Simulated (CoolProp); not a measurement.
The fluid at 298.15 K and 1.27 MPa flows at 0.95 m/s in a round tube of 12.7 mm bore and 45 µm roughness, fully developed (64/Re and Nu = 3.66 if laminar; Colebrook and Gnielinski if turbulent). The same conditions are run with several fluids, on thermodynamics alone (safety and materials aside).

Computed with CoolProp (reference Helmholtz-energy equation of state of each fluid (n-butane: Bücker 2006; n-octane: Beckmüller 2019; n-dodecane: Lemmon 2004; water: Wagner 2002; C3F8 (R218): Lemmon 2006)).

| fluid | Reynolds number | Darcy friction factor | pressure drop (Pa/m) | heat-transfer coefficient (W/(m² K)) | mass flow (kg/h) |
|---|---|---|---|---|---|
| n-butane | 43100 | 0.0300 | … | 2330 | 249 |
| n-octane | 16300 | … | 825 | 1530 | 303 |
| n-dodecane | 6530 | … | 1030 | 901 | … |
| water | 13500 | … | 1210 | 5310 | … |
| C3F8 (R218) | 94200 | 0.0287 | 1360 | … | … |

**Question.** What belongs in the gaps?

**Answer.** 
- n-butane, pressure drop (Pa/m): 612
- n-octane, Darcy friction factor: 0.0332
- n-dodecane, Darcy friction factor: 0.0389
- n-dodecane, mass flow (kg/h): 323
- water, Darcy friction factor: 0.0341
- water, mass flow (kg/h): 432
- C3F8 (R218), heat-transfer coefficient (W/(m² K)): 2310
- C3F8 (R218), mass flow (kg/h): 576

Transport values come from each fluid's own correlations; those of C3F8 (R218) are estimates that may be off by 10 % or more.
